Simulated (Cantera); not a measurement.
Feed: 1 mol acetone, 0.38 mol H₂, equilibrated at 1173.15 K and 500000 Pa.

These are equilibrium values from Cantera (NASA tables, ideal gas, pure condensed phases), not measurements of a reactor. Candidate condensed phases: C, C₆H₆, C₇H₈, C₈H₁₈, H₂O; 110 gas species. The feed counts by its element totals alone. Equilibrium is a limit: real reactors are often held back by kinetics, nucleation or transport.

Base state: H₂ 0.710, CO 0.209, CH₄ 0.0490, H₂O 0.0262, CO₂ 0.00605 (mole fractions); condensed: C(graphite).

Q: What changes in the equilibrium state with this change: pressure from 500000 Pa to 40.0 Pa?

A: 
```
species            before    after
----------------  -------  -------
H₂                  0.710    0.772
CO                  0.209    0.228
CH₄                0.0490  4.63e-6
H₂O                0.0262  2.50e-6
CO₂               0.00605  5.80e-7
C(graphite), mol     1.93     2.00
```

Q: What changes in the equilibrium state with this change: temperature from 1173.15 K to 1700 K?

A: 
| species | before | after |
|---|---|---|
| H₂ | 0.710 | 0.768 |
| CO | 0.209 | 0.229 |
| CH₄ | 0.0490 | 0.00323 |
| H₂O | 0.0262 | 0.000423 |
| H | 4.46e-8 | 5.77e-5 |
| C₂H₂ (acetylene) | 4.36e-8 | 5.63e-5 |
| C(graphite), mol | 1.93 | 1.99 |

Q: What changes in the equilibrium state with this change: H₂ from 0.38 to 9.6 mol?

A: 
| species | before | after |
|---|---|---|
| H₂ | 0.710 | 0.851 |
| CH₄ | 0.0490 | 0.0703 |
| CO | 0.209 | 0.0680 |
| H₂O | 0.0262 | 0.0102 |
| CO₂ | 0.00605 | 0.000643 |
| C(graphite), mol | 1.93 | 1.25 |
